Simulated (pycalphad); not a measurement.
Source of the numbers: pycalphad with the COST 507 light-alloy database (1999); pressure 1 atm. The data set is of 1999 and partly superseded. Amounts are mole fractions of atoms.

Task: Give the equilibrium state of Hf-49.9C (at.%) at 2200 K.

Result: FCC_A1, fraction 0.998, with 49.8 C at.%; GRAPHITE, fraction 0.002, with 100 C at.%.

FCC_A1 is fcc. The fcc model also describes the rock-salt carbide or nitride (TiC, TiN, HfC).
